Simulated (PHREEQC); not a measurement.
2.3 g of hydrous ferric oxide (600 m²/g; 0.2 weak and 0.005 strong sites per Fe, Dzombak-Morel constants, diffuse double layer) in 1 kg of water with 0.1 mol/kgw of an inert sodium salt, at 25 °C; the pH is set by adding NaOH or the inert anion's acid. Oxygen is held at 0.21 atm. CO2 from the air is kept out. Precipitation was switched off in this run.

Base run: PHREEQC, ion-association model, wateq4f.dat. Each further column changes one thing. The table gives surface charge σ (C/m²).

```csv
pH,base,background salt from 0.1 to 0.01 mol/kgw,oxide from 2.3 to 12 g/kgw,0.0024 mol/kgw NaAsO2 added
3,0.363,0.330,0.364,0.225
4,0.321,0.223,0.324,0.196
5,0.215,0.116,0.218,0.151
6,0.112,0.050,0.113,0.088
7,0.045,0.017,0.045,0.038
8,0.004,0.001,0.004,0.003
9,-0.034,-0.013,-0.034,-0.029
```

The oxide is taken as insoluble; below pH 4 it would dissolve.
